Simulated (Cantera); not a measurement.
A closed system holds: 1 mol TiCl4, 0.76 mol NH3, 96 mol H2, at 1852 °C and 75.0 Torr.

Cantera equilibrium calculation (NASA polynomials, part measured and part estimated; ideal gas, pure solids and liquids). Candidate condensed phases: NH4Cl, Ti, TiCl2, TiCl3, TiCl4, TiN; 17 gas species. The tables' values for TiCl2 are old estimates; treat these amounts as uncertain. TiN: taken at fixed stoichiometry. Equilibrium is a limit: real reactors are often held back by kinetics, nucleation or transport.

Base state: H2 0.951, HCl 0.0336, H 0.0112, TiCl2 0.00239, TiCl 0.000403, N2 0.000388, TiCl3 0.000360, Cl 0.000290 (mole fractions); condensed: TiN(s).

Question: What changes in the equilibrium state with this change: TiCl4 replaced by Ti(OiPr)4?

Answer: 
```csv
species,before,after
H2,0.951,0.949
CO,0,0.0344
H,0.0112,0.0112
HCl,0.0336,0
Ti,3.30e-5,7.42e-8
TiCl2,0.00239,0
C2H2 (acetylene),0,0.00159
HCN,0,0.00117
TiCl,0.000403,0
"TiN(s), mol",0.683,0
"C(graphite), mol",0,6.48
"TiC(s), mol",0,1.000
```
The feed counts by its element totals alone. TiC: taken at fixed stoichiometry. Further candidate phases: C, C6H6, C7H8, C8H18, H2O, TiC, TiO, TiO2, Ti2O3, Ti3O5, Ti4O7.

Question: What changes in the equilibrium state with this change: temperature from 1852 °C to 1400 °C?

Answer: 
| species | before | after |
|---|---|---|
| H2 | 0.951 | 0.964 |
| HCl | 0.0336 | 0.0336 |
| TiCl3 | 0.000360 | 0.00184 |
| H | 0.0112 | 0.000354 |
| TiCl2 | 0.00239 | 0.000566 |
| Ti | 3.30e-5 | 2.98e-9 |
| TiCl | 0.000403 | 1.05e-6 |
| N2 | 0.000388 | 1.58e-6 |
| TiN(s), mol | 0.683 | 0.760 |
